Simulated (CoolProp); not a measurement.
CHF3 (R23) at 293.15 K and 0.704 MPa flows at 15 m/s in a round tube of 2 mm bore and 1.5 µm roughness, fully developed (64/Re and Nu = 3.66 if laminar; Colebrook and Gnielinski if turbulent). Each further row changes one setting.

Computed with CoolProp (reference Helmholtz-energy equation of state, Penoncello 2003).

```json
[
 {"case": "as stated", "Reynolds number": "43800", "Darcy friction factor": "0.0238", "pressure drop (Pa/m)": "28800", "heat-transfer coefficient (W/(m² K))": "809", "mass flow (kg/h)": "3.65"},
 {"case": "velocity 30 m/s", "Reynolds number": "87600", "Darcy friction factor": "0.0216", "pressure drop (Pa/m)": "105000", "heat-transfer coefficient (W/(m² K))": "1480", "mass flow (kg/h)": "7.29"},
 {"case": "diameter 4 mm", "Reynolds number": "87600", "Darcy friction factor": "0.0202", "pressure drop (Pa/m)": "12200", "heat-transfer coefficient (W/(m² K))": "689", "mass flow (kg/h)": "14.6"}
]
```

Viscosity comes from a separate model (Shan 2000). Thermal conductivity comes from a separate model (Shan 2000).
